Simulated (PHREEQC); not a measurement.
Solution A (0.18 mol KOH and 0.19 mol (CH3)4NCl per kg of water) is mixed with solution B (1.7 mmol/kgw HCl, 0.36 mmol/kgw MgSO4 and 1.2 mmol/kgw NaCl) at 43 °C; shares are by mass of water, 1 kg in all. Oxygen alone is held at its pressure in air (log pO2 = -0.68). The system is closed to CO2. Only these solids could form: Brucite, Halite, Mirabilite, Epsomite.

The numbers come from PHREEQC with the ion-association model, wateq4f.dat.

### Question
Predict pH, Brucite (mol), Mg+2 (mol/kgw), SO4-2 (mol/kgw) at share of solution B = 0, 0.2, 0.4, 0.5, 0.7.

### Answer
| share of solution B | pH | Brucite (mol) | Mg+2 (mol/kgw) | SO4-2 (mol/kgw) |
|---|---|---|---|---|
| 0 | 12.53 | 0 | 0 | 0 |
| 0.2 | 12.45 | 7.20e-5 | 2.21e-9 | 5.49e-5 |
| 0.4 | 12.33 | 0.000144 | 3.48e-9 | 0.000114 |
| 0.5 | 12.26 | 0.000180 | 4.65e-9 | 0.000146 |
| 0.7 | 12.05 | 0.000252 | 1.05e-8 | 0.000215 |

Complexes and solids missing from the database can't appear. (CH3)4N+ isn't in the database: it is added as a free cation with an ion size of 4 Å. Away from 25 °C the constants follow the database's enthalpies or fits; those with neither stay at their 25 °C values.
